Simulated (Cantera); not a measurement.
Source: NASA polynomial tables (part measured, part estimated), evaluated in Cantera. Values are per mole of reaction as written; species without (g) are pure solids or liquids, kept so even where they would boil at 1 bar.

3 FeCl2 = 2 FeCl3 + Fe, with ΔH° = 226.7 kJ and ΔS° = -41.9 J/K at 300 K.

**Question.** How far is the shortcut ΔG° ≈ ΔH°(300 K) − T·ΔS°(300 K) from the full temperature-dependent value at 373, 523, 673, 823, 973 K?

**Answer.** 
```csv
T (K),shortcut (kJ),full (kJ),difference (kJ),difference in log10 K,condensed phases
373,242.3,242.4,-0.1,0.01,"FeCl2(s), FeCl3(s), Fe(α)"
523,248.6,248.8,-0.1,0.01,"FeCl2(s), FeCl3(s), Fe(α)"
673,254.9,239.6,15.3,-1.19,"FeCl2(s), FeCl3(l), Fe(α)"
823,261.2,220.8,40.4,-2.56,"FeCl2(s), FeCl3(l), Fe(α)"
973,267.5,203.8,63.7,-3.42,"FeCl2(l), FeCl3(l), Fe(α)"
```
The shortcut ignores heat capacities and the phase changes listed.
